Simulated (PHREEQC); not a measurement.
Part of a PHREEQC output (ion-association model, phreeqc.dat) (species under 1e-09 mol/kgw left out):

```
Initial solution 1.

-----------------------------Solution composition------------------------------

	Elements           Molality       Moles

	Al                1.300e-02   1.300e-02
	Cl                3.900e-02   3.900e-02
	S(6)              1.800e-02   1.800e-02

----------------------------Description of solution----------------------------

                                       pH  =   1.601      Charge balance
                                       pe  =   4.000
    Specific Conductance (µS/cm,  35°C)  = 15751
                        Density (g/cm³)  =   0.99670
                               Volume (L)  =   1.00682
                        Activity of water  =   0.998
                 Ionic strength (mol/kgw)  =   7.260e-02
                       Mass of water (kg)  =   1.000e+00
                 Total alkalinity (eq/kg)  =  -3.600e-02
                       Temperature (°C)  =  35.00
                  Electrical balance (eq)  =  -1.205e-11
 Percent error, 100*(Cat-|An|)/(Cat+|An|)  =  -0.00
                               Iterations  =  11
                                  Total H  = 1.110484e+02
                                  Total O  = 5.557822e+01

----------------------------Distribution of species----------------------------

                                               Log       Log       Log    mole V
   Species          Molality    Activity  Molality  Activity     Gamma  cm³/mol

   H+              2.997e-02   2.506e-02    -1.523    -1.601    -0.078      0.00
   H2O             5.551e+01   9.984e-01     1.744    -0.001     0.000     18.12
Al            1.300e-02
   AlSO4+          7.361e-03   5.849e-03    -2.133    -2.233    -0.100     (0)
   Al+3            5.220e-03   1.043e-03    -2.282    -2.982    -0.699    -41.84
   Al(SO4)2-       3.807e-04   3.025e-04    -3.419    -3.519    -0.100     (0)
   AlHSO4+2        3.575e-05   1.438e-05    -4.447    -4.842    -0.396     (0)
   AlOH+2          1.865e-06   7.809e-07    -5.729    -6.107    -0.378    -27.52
Cl            3.900e-02
   Cl-             3.900e-02   3.066e-02    -1.409    -1.513    -0.105     18.50
S(6)          1.800e-02
   AlSO4+          7.361e-03   5.849e-03    -2.133    -2.233    -0.100     (0)
   HSO4-           6.001e-03   4.779e-03    -2.222    -2.321    -0.099     41.06
   SO4-2           3.841e-03   1.564e-03    -2.416    -2.806    -0.390     16.47
   Al(SO4)2-       3.807e-04   3.025e-04    -3.419    -3.519    -0.100     (0)
   AlHSO4+2        3.575e-05   1.438e-05    -4.447    -4.842    -0.396     (0)

------------------------------Saturation indices-------------------------------

  Phase               SI** log IAP   log K(308 K,   1 atm)

  Al(OH)3(a)       -8.35      1.82   10.17  Al(OH)3
  Gibbsite         -5.75      1.82    7.57  Al(OH)3
  H2(g)           -11.27    -14.39   -3.12  H2
  H2O(g)           -1.26     -0.00    1.26  H2O
  O2(g)           -57.51    -60.47   -2.96  O2

**For a gas, SI = log10(fugacity). Fugacity = pressure * phi / 1 atm.
  For ideal gases, phi = 1.
```

Q: What share of the Al does its main species hold, and what mean charge does dissolved Al carry?

A: AlSO4+ holds 57 % of the Al; over all its species the charge per Al is 1.75.

Precipitation was switched off in this run. Rows of some solids may be left out of the saturation table. The pe isn't typed and stays at its default of 4, so the indices of metals, sulfur and redox gases mean little. The printed conductance leaves out ions that have no diffusion coefficient in the database. Solids whose constants lack an enthalpy keep their 25 °C log K in the table.
